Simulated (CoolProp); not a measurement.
CF3OCH3 (HFE-143m) at 261.09 K and 0.135 MPa is throttled through a valve to 0.0292 MPa with no heat exchange. Each further row changes one setting.

Values from CoolProp's reference Helmholtz-energy equation of state, Akasaka 2012.

```csv
case,temperature change (K),final density (kg/m³)
as stated,(withheld),(withheld)
outlet pressure 0.00876 MPa,(withheld),(withheld)
outlet pressure 0.038 MPa,-4.0,1.81
```

Task: Fill in the missing entries.

Result: 
- as stated, temperature change (K): -4.4
- as stated, final density (kg/m³): 1.39
- outlet pressure 0.00876 MPa, temperature change (K): -5.3
- outlet pressure 0.00876 MPa, final density (kg/m³): 0.414
